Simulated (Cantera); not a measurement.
# Reactions in the system H-N-O-V

Source: NASA polynomial tables (part measured, part estimated), evaluated in Cantera. Values are per mole of reaction as written; species without (g) are pure solids or liquids, kept so even where they would boil at 1 bar. VN, VO: taken at fixed stoichiometry.

NH3(g) + 3 V2O3 → 3 OH(g) + 6 VO + N(g)

| T (K) | ΔH° (kJ) | ΔS° (J/K) | ΔG° (kJ) | log10 K | condensed phases |
|---|---|---|---|---|---|
| 300 | 1702.4 | 451.8 | 1566.8 | -272.81 | V2O3(s), VO(s) |
| 2100 | 2035.0 | 623.6 | 725.4 | -18.04 | V2O3(s), VO(l) |
| 2125 | 2032.8 | 622.6 | 709.8 | -17.45 | V2O3(s), VO(l) |
| 2150 | 2030.5 | 621.5 | 694.3 | -16.87 | V2O3(s), VO(l) |
| 2175 | 2028.1 | 620.4 | 678.8 | -16.30 | V2O3(s), VO(l) |
| 2200 | 2025.6 | 619.2 | 663.3 | -15.75 | V2O3(s), VO(l) |

2 VN + 3 H2O2(g) + 2 V → 2 NH3(g) + 2 V2O3

| T (K) | ΔH° (kJ) | ΔS° (J/K) | ΔG° (kJ) | log10 K | condensed phases |
|---|---|---|---|---|---|
| 300 | -1686.2 | -253.9 | -1610.0 | 280.32 | VN(s), V(s), V2O3(s) |
| 2100 | -1615.7 | -183.2 | -1230.9 | 30.62 | VN(s), V(s), V2O3(s) |
| 2125 | -1614.3 | -182.6 | -1226.3 | 30.14 | VN(s), V(s), V2O3(s) |
| 2150 | -1613.0 | -182.0 | -1221.8 | 29.68 | VN(s), V(s), V2O3(s) |
| 2175 | -1611.7 | -181.3 | -1217.2 | 29.23 | VN(s), V(s), V2O3(s) |
| 2200 | -1656.0 | -201.6 | -1212.5 | 28.79 | VN(s), V(l), V2O3(s) |
